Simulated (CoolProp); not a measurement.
The fluid at 430.86 K and 0.0104 MPa expands adiabatically to 0.00147 MPa with isentropic efficiency 0.9. The same conditions are run with several fluids, on thermodynamics alone (safety and materials aside).

Values from CoolProp's reference Helmholtz-energy equation of state of each fluid (octamethylcyclotetrasiloxane (D4): Thol 2015; 1-butene: Lemmon 2005; sulfur dioxide: Gao 2016; R115: Lemmon 2016; dimethyl ether: Wu 2011).

### Question
Rank octamethylcyclotetrasiloxane (D4), 1-butene, sulfur dioxide, R115, dimethyl ether by work (kJ/kg), highest first.

### Answer
dimethyl ether (124), 1-butene (104), sulfur dioxide (81.9), R115 (38.4), octamethylcyclotetrasiloxane (D4) (20.8)

```csv
fluid,final temperature (K),final density (kg/m³)
octamethylcyclotetrasiloxane (D4),417.8,0.126
1-butene,376.8,0.0263
sulfur dioxide,307.0,0.0369
R115,385.3,0.0709
dimethyl ether,358.6,0.0227
```
